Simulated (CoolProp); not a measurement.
A single-stage vapour-compression cycle with R1123: evaporating at 236.15 K (dew point), condensing at 259.15 K (bubble point), superheat 5 K, subcooling 8 K, compressor efficiency 0.9, no pressure losses. Each further row changes one setting.

Model: reference Helmholtz-energy equation of state, Akasaka 2020, in CoolProp.

| case | cooling COP | pressure ratio | discharge temperature (K) | refrigerating effect (kJ/kg) | volumetric capacity (kJ/m³) |
|---|---|---|---|---|---|
| as stated | 8.71 | 2.30 | 275.3 | 191 | 2570 |
| evaporating temperature 241.15 K | 11.6 | 1.89 | 272.5 | 193 | 3140 |
| condensing temperature 254.15 K | 11.4 | 1.95 | 268.2 | 198 | 2660 |
| subcooling 13 K | 9.02 | 2.30 | 275.3 | 197 | 2660 |
| superheat 15 K | 8.62 | 2.30 | 285.4 | 199 | 2550 |
| compressor efficiency 0.8 | 7.74 | 2.30 | 278.3 | 191 | 2570 |
